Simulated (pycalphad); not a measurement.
Computed with pycalphad from the COST 507 light-alloy database (1999), at 1 atm. These are 1990s assessments: newer ones move some temperatures and phases. Phase fractions are per mole of atoms.

Q: Give the equilibrium state of Hf-6.4C (wt.%) at 1327 °C.

A: 
```
T = 1600.00 K, P = 101325 Pa, N = 1 mol of atoms
G = -166785 J/mol, H = -71936 J/mol, S = 59.28 J/(mol K)  (SER reference)
chemical potentials (J/mol): Hf -305009, C -30755
phase             fraction      x(Hf)       x(C)
FCC_A1              0.9870     0.5025     0.4975
GRAPHITE            0.0130       none     1.0000
```

FCC_A1 is fcc. An entry "none" or "no" means that the model of the phase leaves that element out. The fcc model also describes the rock-salt carbide or nitride (TiC, TiN, HfC).
